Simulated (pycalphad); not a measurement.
Computed with pycalphad from the COST 507 light-alloy database (1999), at 1 atm. No gas phase is included, though pure Mn would boil below 2077 °C. The database dates from 1999; later assessments differ in places, in temperatures and in the compounds included. Diffusion is slow at the low end, where real alloys seldom reach equilibrium.

Molar enthalpy of Si-44.41Mn (wt.%) in equilibrium (SER reference):

```tsv
T (°C)	H (kJ/mol)	phases
2077	79.54	liquid
1927	74.55	liquid
1777	69.57	liquid
1627	64.58	liquid
1477	59.60	liquid
1327	54.61	liquid
1252	52.10	liquid
1177	47.16	liquid + diamond (Si)
1102	10.20	MN11SI19 + diamond (Si)
1027	8.12	MN11SI19 + diamond (Si)
877	4.09	MN11SI19 + diamond (Si)
727	0.26	MN11SI19 + diamond (Si)
577	-3.40	MN11SI19 + diamond (Si)
427	-6.89	MN11SI19 + diamond (Si)
277	-10.28	MN11SI19 + diamond (Si)
```

Cooling from 1252 °C to 1102 °C, across the freezing range, releases 41.9 kJ/mol, or 1170 J/g. The slope is 33 J/(mol K) in the liquid and 28 J/(mol K) just below the solidus, where it includes any heat of precipitation. Liquidus 1200 °C, solidus 1144 °C. Changes were sought between steps of 75 K, so a narrower field can be missed.

Database names, with the compositions (at.%) that they take in these runs: MN11SI19: Si 63 Mn 37.
